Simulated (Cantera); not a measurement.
An isothermal, constant-pressure homogeneous reactor starts with C₂H₄ : O₂ : N₂ = 0.0023 : 0.0021 : 1 (molar parts), equivalence ratio 3.3, at 1623 K and 100000 Pa. Integrator tolerance rtol = 1e-08.

Computed with Cantera and GRI-Mech 3.0 (53 species, 325 reactions). GRI-Mech 3.0 was tuned for natural gas; its chemistry of ethylene as a main component is partial and can be far from experiment.

Problem. What does this change do: temperature 1623 to 1075 K?

Solution. 
| quantity | before | after |
|---|---|---|
| x(C₂H₄) at 10.0 s | 2.28e-7 (gas-phase equilibrium 2.08e-10) | 0.000260 (gas-phase equilibrium 3.73e-7) |
| x(O₂) at 10.0 s | 1.52e-12 (gas-phase equilibrium <1e-12) | 8.21e-6 (gas-phase equilibrium <1e-12) |
| x(CH₄) at 10.0 s | 5.18e-5 (gas-phase equilibrium 5.21e-8) | 0.000343 (gas-phase equilibrium 0.000127) |
| x(H₂O) at 10.0 s | 0.000719 (gas-phase equilibrium 7.28e-9) | 0.00114 (gas-phase equilibrium 1.33e-8) |
| x(NO) at 10.0 s | 1.43e-6 (gas-phase equilibrium <1e-12) | 1.35e-10 (gas-phase equilibrium <1e-12) |
| x(CH₂) at 10.0 s | 1.99e-9 (gas-phase equilibrium 1.12e-12) | 6.64e-12 (gas-phase equilibrium <1e-12) |
| x(C₂H₆) at 10.0 s | 4.48e-9 (gas-phase equilibrium <1e-12) | 1.36e-6 (gas-phase equilibrium 1.25e-9) |
